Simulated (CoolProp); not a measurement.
The fluid at 293.15 K and 0.859 MPa is throttled through a valve to 0.503 MPa with no heat exchange. The same conditions are run with several fluids, on thermodynamics alone (safety and materials aside).

Computed with CoolProp (reference Helmholtz-energy equation of state of each fluid (R114: Platzer 1990; the fluoroketone C6F12O (FK-5-1-12): McLinden 2015; n-undecane: Aleksandrov 2011; acetone: Lemmon 2006; n-perfluoropentane: Gao 2022)). The equations of Platzer and Polt are older, rougher fits.

| fluid | temperature change (K) | final density (kg/m³) |
|---|---|---|
| R114 | +0.1 | 1470 |
| the fluoroketone C6F12O (FK-5-1-12) | +0.1 | 1620 |
| n-undecane | +0.2 | 740 |
| acetone | +0.1 | 791 |
| n-perfluoropentane | +0.1 | 1620 |
